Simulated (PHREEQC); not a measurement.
Cooling-tower water (model solution)

A made-up water analysis in mg/L, 25 °C, pH 6.79, pe 0.4: Na 232; K 2.35; Ca 205; Mg 47.2; Cl 613; S(6) as SO4 129; Alkalinity as HCO3 295; Sr 3.28.

Valence states are taken as typed.

Computed with PHREEQC (ion-association model, wateq4f.dat).

Give the saturation index SI = log(IAP/K) of Celestite (SrSO4), Gypsum (CaSO4:2H2O), Nahcolite (NaHCO3), Epsomite (MgSO4:7H2O), before anything precipitates. Which could form?

Celestite -1.40; Gypsum -1.32; Nahcolite -3.93; Epsomite -4.18. All of them are undersaturated. (pH 6.79.)

A positive SI says that a solid can form, not how fast.
